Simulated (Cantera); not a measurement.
# Reactions in the system Cr-N-O

Standard-state values (1 bar) from the NASA 1993 polynomials, evaluated with Cantera. Values are per mole of reaction as written; species without (g) are pure solids or liquids, kept so even where they would boil at 1 bar.

NO₂(g) + 2 CrN = 2 NO(g) + Cr₂N

```csv
T (K),ΔH° (kJ),ΔS° (J/K),ΔG° (kJ),log10 K
300,257.4,171.7,205.9,-35.84
423,256.3,168.7,185.0,-22.84
623,255.4,166.9,151.4,-12.69
823,254.6,165.8,118.2,-7.50
1023,254.2,165.4,85.1,-4.34
1223,254.5,165.6,52.0,-2.22
1423,255.3,166.2,18.8,-0.69
1623,256.8,167.2,-14.6,0.47
1823,258.7,168.3,-48.1,1.38
```

3 N₂O(g) + Cr₂O₃ = 2 CrO₃(g) + 6 N(g)

```json
[
 {"T (K)": "300", "ΔH° (kJ)": "3140.6", "ΔS° (J/K)": "712.4", "ΔG° (kJ)": "2926.9", "log10 K": "-509.61"},
 {"T (K)": "423", "ΔH° (kJ)": "3141.4", "ΔS° (J/K)": "714.5", "ΔG° (kJ)": "2839.2", "log10 K": "-350.59"},
 {"T (K)": "623", "ΔH° (kJ)": "3143.0", "ΔS° (J/K)": "717.7", "ΔG° (kJ)": "2695.9", "log10 K": "-226.03"},
 {"T (K)": "823", "ΔH° (kJ)": "3142.9", "ΔS° (J/K)": "717.6", "ΔG° (kJ)": "2552.3", "log10 K": "-161.99"},
 {"T (K)": "1023", "ΔH° (kJ)": "3141.3", "ΔS° (J/K)": "715.9", "ΔG° (kJ)": "2408.9", "log10 K": "-123.00"},
 {"T (K)": "1223", "ΔH° (kJ)": "3138.6", "ΔS° (J/K)": "713.5", "ΔG° (kJ)": "2266.0", "log10 K": "-96.78"},
 {"T (K)": "1423", "ΔH° (kJ)": "3134.9", "ΔS° (J/K)": "710.7", "ΔG° (kJ)": "2123.6", "log10 K": "-77.95"},
 {"T (K)": "1623", "ΔH° (kJ)": "3130.3", "ΔS° (J/K)": "707.7", "ΔG° (kJ)": "1981.7", "log10 K": "-63.78"},
 {"T (K)": "1823", "ΔH° (kJ)": "3124.8", "ΔS° (J/K)": "704.5", "ΔG° (kJ)": "1840.5", "log10 K": "-52.74"}
]
```

Cr₂N + 3 NO₂(g) = 2 N₂(g) + 2 CrO₃(g)

```csv
T (K),ΔH° (kJ),ΔS° (J/K),ΔG° (kJ),log10 K
300,-562.8,130.1,-601.9,104.79
423,-563.8,127.5,-617.7,76.28
623,-566.0,123.2,-642.8,53.89
823,-569.5,118.4,-666.9,42.33
1023,-574.3,113.2,-690.1,35.24
1223,-580.3,107.9,-712.2,30.42
1423,-587.5,102.4,-733.2,26.91
1623,-595.9,96.9,-753.2,24.24
1823,-605.4,91.4,-772.0,22.12
```

O₃(g) + 12 CrN = 6 Cr₂N + 3 N₂O(g)

| T (K) | ΔH° (kJ) | ΔS° (J/K) | ΔG° (kJ) | log10 K |
|---|---|---|---|---|
| 300 | 757.1 | 363.1 | 648.1 | -112.85 |
| 423 | 745.6 | 330.2 | 605.9 | -74.82 |
| 623 | 737.7 | 314.7 | 541.7 | -45.42 |
| 823 | 734.4 | 309.9 | 479.4 | -30.42 |
| 1023 | 735.9 | 311.4 | 417.3 | -21.31 |
| 1223 | 742.0 | 316.8 | 354.6 | -15.14 |
| 1423 | 752.2 | 324.5 | 290.5 | -10.66 |
| 1623 | 766.1 | 333.6 | 224.7 | -7.23 |
| 1823 | 783.1 | 343.5 | 157.0 | -4.50 |
